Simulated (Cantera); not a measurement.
An adiabatic, constant-volume homogeneous reactor starts with CH₄ : O₂ : N₂ : H₂O = 1 : 1 : 3.76 : 0.18 (molar parts), equivalence ratio 2.0, at 1223 K and 2.90 bar. Integrator tolerance rtol = 1e-08.

Detailed kinetics in Cantera: GRI-Mech 3.0 (53 species, 325 reactions).

```csv
quantity,before,after
time of steepest temperature rise,18.6 ms,37.9 ms
temperature at 5.00 s,2563 K,1522 K
equilibrium temperature,2563 K,1334 K
x(CH₄) at 5.00 s,4.33e-10 (gas-phase equilibrium 4.87e-10),0.0856 (gas-phase equilibrium 0.0618)
x(O₂) at 5.00 s,7.99e-6 (gas-phase equilibrium 7.99e-6),<1e-12 (gas-phase equilibrium <1e-12)
x(H₂O) at 5.00 s,0.150 (gas-phase equilibrium 0.150),0.0765 (gas-phase equilibrium 0.000179)
x(H₂O₂) at 5.00 s,9.10e-9 (gas-phase equilibrium 9.10e-9),<1e-12 (gas-phase equilibrium <1e-12)
x(CH₂O) at 5.00 s,5.73e-8 (gas-phase equilibrium 5.73e-8),1.87e-7 (gas-phase equilibrium 1.66e-7)
```

Q: What was changed between the two runs?
A. initial temperature 1223 to 1250 K
B. CH4 1 to 2.9 parts
C. H2O 0.18 to 0.44 parts
D. N2 3.76 to 5.3 parts

A: B, CH4 1 to 2.9 parts
